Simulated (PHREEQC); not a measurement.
PHREEQC input (ion-association model, phreeqc.dat):

```
SOLUTION 1
  temp 32
  units mmol/kgw
  pH 3.54
  pe 8.3
  Na 13
  K 0.135
  Ca 6.9
  Mg 7.41
  Cl 7.48
  S(6) 18.1
  Zn 1.12
  Sr 0.00444
  Al 0.811
END
```

Output (species under 1e-12 mol/kgw left out):

```
Initial solution 1.

-----------------------------Solution composition------------------------------

	Elements           Molality       Moles

	Al                8.110e-04   8.110e-04
	Ca                6.900e-03   6.900e-03
	Cl                7.480e-03   7.480e-03
	K                 1.350e-04   1.350e-04
	Mg                7.410e-03   7.410e-03
	Na                1.300e-02   1.300e-02
	S(6)              1.810e-02   1.810e-02
	Sr                4.440e-06   4.440e-06
	Zn                1.120e-03   1.120e-03

----------------------------Description of solution----------------------------

                                       pH  =   3.540
                                       pe  =   8.300
    Specific Conductance (µS/cm,  32°C)  = 3937
                        Density (g/cm³)  =   0.99771
                               Volume (L)  =   1.00516
                        Activity of water  =   0.999
                 Ionic strength (mol/kgw)  =   5.414e-02
                       Mass of water (kg)  =   1.000e+00
                 Total alkalinity (eq/kg)  =  -5.453e-04
                       Temperature (°C)  =  32.00
                  Electrical balance (eq)  =   3.302e-03
 Percent error, 100*(Cat-|An|)/(Cat+|An|)  =   5.09
                               Iterations  =   8
                                  Total H  = 1.110130e+02
                                  Total O  = 5.557862e+01

----------------------------Distribution of species----------------------------

                                               Log       Log       Log    mole V
   Species          Molality    Activity  Molality  Activity     Gamma  cm³/mol

   H+              3.397e-04   2.884e-04    -3.469    -3.540    -0.071      0.00
   OH-             7.302e-11   5.872e-11   -10.137   -10.231    -0.095     -3.64
   H2O             5.551e+01   9.992e-01     1.744    -0.000     0.000     18.11
Al            8.110e-04
   AlSO4+          5.902e-04   4.805e-04    -3.229    -3.318    -0.089     (0)
   Al+3            1.200e-04   2.751e-05    -3.921    -4.561    -0.640    -41.77
   Al(SO4)2-       9.740e-05   7.930e-05    -4.011    -4.101    -0.089     (0)
   AlOH+2          3.243e-06   1.483e-06    -5.489    -5.829    -0.340    -27.49
   Al(OH)2+        8.794e-08   7.232e-08    -7.056    -7.141    -0.085     (0)
   AlHSO4+2        2.989e-08   1.316e-08    -7.525    -7.881    -0.356     (0)
   Al(OH)3         5.954e-11   6.028e-11   -10.225   -10.220     0.005     (0)
Ca            6.900e-03
   Ca+2            4.826e-03   2.214e-03    -2.316    -2.655    -0.338    -17.52
   CaSO4           2.069e-03   2.095e-03    -2.684    -2.679     0.005      7.74
   CaHSO4+         5.419e-06   4.414e-06    -5.266    -5.355    -0.089     (0)
   CaOH+           1.563e-12   1.273e-12   -11.806   -11.895    -0.089     (0)
Cl            7.480e-03
   Cl-             7.471e-03   6.030e-03    -2.127    -2.220    -0.093     18.42
   ZnCl+           8.444e-06   6.833e-06    -5.073    -5.165    -0.092     -7.72
   ZnCl2           4.380e-08   4.435e-08    -7.358    -7.353     0.005     89.60
   ZnCl3-          3.864e-10   3.127e-10    -9.413    -9.505    -0.092     17.35
   ZnOHCl          2.128e-10   2.154e-10    -9.672    -9.667     0.005     (0)
   ZnCl4-2         2.220e-12   9.976e-13   -11.654   -12.001    -0.347    146.95
K             1.350e-04
   K+              1.299e-04   1.046e-04    -3.886    -3.980    -0.094      9.38
   KSO4-           5.093e-06   4.188e-06    -5.293    -5.378    -0.085     34.44
Mg            7.410e-03
   Mg+2            4.472e-03   2.105e-03    -2.350    -2.677    -0.327    -21.52
   MgSO4           2.938e-03   2.975e-03    -2.532    -2.526     0.005      6.08
   MgOH+           5.906e-11   4.911e-11   -10.229   -10.309    -0.080     (0)
Na            1.300e-02
   Na+             1.267e-02   1.037e-02    -1.897    -1.984    -0.087     -0.87
   NaSO4-          3.335e-04   2.743e-04    -3.477    -3.562    -0.085     15.30
S(6)          1.810e-02
   SO4-2           1.131e-02   5.055e-03    -1.947    -2.296    -0.350     16.06
   MgSO4           2.938e-03   2.975e-03    -2.532    -2.526     0.005      6.08
   CaSO4           2.069e-03   2.095e-03    -2.684    -2.679     0.005      7.74
   AlSO4+          5.902e-04   4.805e-04    -3.229    -3.318    -0.089     (0)
   ZnSO4           3.842e-04   3.890e-04    -3.415    -3.410     0.005     20.70
   NaSO4-          3.335e-04   2.743e-04    -3.477    -3.562    -0.085     15.30
   HSO4-           2.036e-04   1.658e-04    -3.691    -3.780    -0.089     40.88
   Al(SO4)2-       9.740e-05   7.930e-05    -4.011    -4.101    -0.089     (0)
   Zn(SO4)2-2      3.444e-05   1.516e-05    -4.463    -4.819    -0.356     -6.67
   CaHSO4+         5.419e-06   4.414e-06    -5.266    -5.355    -0.089     (0)
   KSO4-           5.093e-06   4.188e-06    -5.293    -5.378    -0.085     34.44
   SrSO4           1.454e-06   1.472e-06    -5.837    -5.832     0.005     24.47
   AlHSO4+2        2.989e-08   1.316e-08    -7.525    -7.881    -0.356     (0)
Sr            4.440e-06
   Sr+2            2.986e-06   1.378e-06    -5.525    -5.861    -0.336    -17.40
   SrSO4           1.454e-06   1.472e-06    -5.837    -5.832     0.005     24.47
Zn            1.120e-03
   Zn+2            6.929e-04   3.114e-04    -3.159    -3.507    -0.347    -25.25
   ZnSO4           3.842e-04   3.890e-04    -3.415    -3.410     0.005     20.70
   Zn(SO4)2-2      3.444e-05   1.516e-05    -4.463    -4.819    -0.356     -6.67
   ZnCl+           8.444e-06   6.833e-06    -5.073    -5.165    -0.092     -7.72
   ZnCl2           4.380e-08   4.435e-08    -7.358    -7.353     0.005     89.60
   ZnOH+           2.440e-09   1.987e-09    -8.613    -8.702    -0.089     (0)
   ZnCl3-          3.864e-10   3.127e-10    -9.413    -9.505    -0.092     17.35
   ZnOHCl          2.128e-10   2.154e-10    -9.672    -9.667     0.005     (0)
   ZnCl4-2         2.220e-12   9.976e-13   -11.654   -12.001    -0.347    146.95

------------------------------Saturation indices-------------------------------

  Phase               SI** log IAP   log K(305 K,   1 atm)

  Al(OH)3(a)       -4.30      6.06   10.35  Al(OH)3
  Alunite           1.23     -1.02   -2.24  KAl3(SO4)2(OH)6
  Celestite        -1.46     -8.16   -6.70  SrSO4
  Gibbsite         -1.67      6.06    7.73  Al(OH)3
  Gypsum           -0.37     -4.95   -4.59  CaSO4:2H2O
  H2(g)           -23.74    -26.86   -3.12  H2
  H2O(g)           -1.33     -0.00    1.33  H2O
  Halite           -5.78     -4.20    1.58  NaCl
  O2(g)           -33.52    -36.45   -2.94  O2
  Sylvite          -7.13     -6.20    0.93  KCl
  Zn(OH)2(e)       -7.93      3.57   11.50  Zn(OH)2

**For a gas, SI = log10(fugacity). Fugacity = pressure * phi / 1 atm.
  For ideal gases, phi = 1.
```

No solid was allowed to form. Rows of some solids may be left out of the saturation table. Solids whose constants lack an enthalpy keep their 25 °C log K in the table.
